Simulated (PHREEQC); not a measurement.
KOH is added in steps, without added water, to 1 kg of water holding 0.0083 mol/kgw HF, 0.0081 mol/kgw NH4F, 2.5e-07 mol/kgw H4SiO4 and 0.2 mol/kgw H2SO4, at 70 °C. Oxygen is held at 0.21 atm. The system is closed to CO2. Nothing may precipitate in this run.

Base run: PHREEQC, ion-association model, wateq4f.dat. Each further column changes one thing. The table gives pH.

| KOH added (mol) | base | 0.022 mol/kgw Cs2SO4 added | temperature from 70 to 60 °C | diluted 2-fold with water | solids may form |
|---|---|---|---|---|---|
| 0 | 0.80 | [?] | 0.79 | 1.07 | 0.80 |
| 0.045 | 0.90 | 0.95 | [?] | 1.28 | 0.90 |
| 0.09 | 1.02 | [?] | 1.00 | [?] | 1.02 |
| 0.135 | 1.16 | 1.23 | 1.13 | 1.95 | 1.16 |
| 0.18 | 1.33 | 1.40 | 1.30 | 2.64 | 1.33 |
| 0.225 | 1.53 | 1.60 | 1.48 | [?] | 1.53 |
| 0.27 | 1.77 | 1.83 | [?] | 11.42 | 1.77 |
| 0.315 | 2.05 | 2.10 | 1.97 | 11.65 | 2.05 |
| 0.36 | 2.48 | 2.51 | [?] | 11.80 | 2.48 |
| 0.405 | 4.10 | 4.10 | 4.01 | 11.91 | 4.10 |
| 0.45 | 11.13 | 11.12 | 11.35 | 11.99 | 11.13 |

### Question
Fill in the missing entries.

### Answer

- 0, 0.022 mol/kgw Cs2SO4 added: 0.85
- 0.045, temperature from 70 to 60 °C: 0.89
- 0.09, 0.022 mol/kgw Cs2SO4 added: 1.08
- 0.09, diluted 2-fold with water: 1.56
- 0.225, diluted 2-fold with water: 10.86
- 0.27, temperature from 70 to 60 °C: 1.70
- 0.36, temperature from 70 to 60 °C: 2.40

Constants without temperature data keep their 25 °C values here. SiF6-2 is the database's only silicon fluoride. Solids allowed in the column 'solids may form': SiO2(a).
